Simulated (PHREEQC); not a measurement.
Part of a PHREEQC output (ion-association model, wateq4f.dat) (species under 1e-09 mol/kgw left out):

```
Initial solution 1.

-----------------------------Solution composition------------------------------

	Elements           Molality       Moles

	C(4)              6.920e-03   6.920e-03
	K                 1.381e-02   1.381e-02
	N(5)              4.100e-04   4.100e-04

----------------------------Description of solution----------------------------

                                       pH  =  10.928      Charge balance
                                       pe  =   4.000
                        Activity of water  =   1.000
                 Ionic strength (mol/kgw)  =   1.963e-02
                       Mass of water (kg)  =   1.000e+00
                 Total alkalinity (eq/kg)  =   1.340e-02
                       Total CO2 (mol/kg)  =   6.920e-03
                       Temperature (°C)  =  20.00
                  Electrical balance (eq)  =  -2.445e-13
 Percent error, 100*(Cat-|An|)/(Cat+|An|)  =  -0.00
                               Iterations  =   8
                                  Total H  = 1.110142e+02
                                  Total O  = 5.552887e+01

----------------------------Distribution of species----------------------------

                                               Log       Log       Log    mole V
   Species          Molality    Activity  Molality  Activity     Gamma  cm³/mol

   OH-             6.617e-04   5.749e-04    -3.179    -3.240    -0.061     (0)
   H2O             5.551e+01   9.996e-01     1.744    -0.000     0.000     18.05
C(4)          6.920e-03
   CO3-2           5.818e-03   3.449e-03    -2.235    -2.462    -0.227     (0)
   HCO3-           1.102e-03   9.667e-04    -2.958    -3.015    -0.057     (0)
   CO2             2.738e-08   2.750e-08    -7.563    -7.561     0.002     (0)
K             1.381e-02
   K+              1.381e-02   1.201e-02    -1.860    -1.921    -0.061     (0)
N(5)          4.100e-04
   NO3-            4.100e-04   3.552e-04    -3.387    -3.449    -0.062     (0)

------------------------------Saturation indices-------------------------------

  Phase               SI** log IAP   log K(293 K,   1 atm)

  CO2(g)           -6.15     -7.56   -1.41  CO2
  H2(g)           -29.86    -32.98   -3.13  H2
  H2O(g)           -1.64     -0.00    1.64  H2O
  O2(g)           -25.20    -28.05   -2.85  O2

**For a gas, SI = log10(fugacity). Fugacity = pressure * phi / 1 atm.
  For ideal gases, phi = 1.
```

What share of the C does its main species hold, and what mean charge does dissolved C carry?

CO3-2 holds 84 % of the C; over all its species the charge per C is -1.84.

No solid was allowed to form. Complexes and solids missing from the database can't appear. Rows of some solids may be left out of the saturation table. The pe isn't typed and stays at its default of 4, so the indices of metals, sulfur and redox gases mean little.
